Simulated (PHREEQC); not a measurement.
A solution holds 0.055 mol/kgw NH3, 0.00071 mol/kgw Na2SiO3 and 0.2 mol/kgw (CH3)4NCl, at 25 °C. Closed to the air; pH follows from the charge balance.

Model: ion-association model, phreeqc.dat, run in PHREEQC.

Q: Give the saturation index SI = log(IAP/K) of SiO2(a) (SiO2), Halite (NaCl), Chalcedony (SiO2), before anything precipitates. Which could form?

A: SiO2(a) -1.88; Halite -5.39; Chalcedony -1.04. All of them are undersaturated. (pH 11.11.)

(CH3)4N+ isn't in the database: it is added as a free cation with an ion size of 4 Å.
